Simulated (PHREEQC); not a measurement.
Predominance of Mn at 25 °C: total Mn 8e-06 mol/kgw, in an inert sodium salt; pH is set by adding NaOH or an inert acid, and the ionic strength runs from 0.10 to 0.24 mol/kgw over the map. No CO2 enters from the air. The second axis is pe, inside the stability field of water, with full redox equilibrium. The run lets Pyrochroite, Pyrolusite, Manganite, Hausmannite, Bixbyite precipitate or redissolve, and no other solid.  Each point names the form that holds most of the Mn.

Computed with PHREEQC (ion-association model, wateq4f.dat).

### Question
At pe = -1, how does the predominant form change with pH (grid from 2 to 13, step 1)?

### Answer
Mn+2 at pH 2 to 10; Hausmannite (solid) at pH 11 to 13.

Phases and species missing from the database can't appear, and slow reactions may keep a real system off this map.
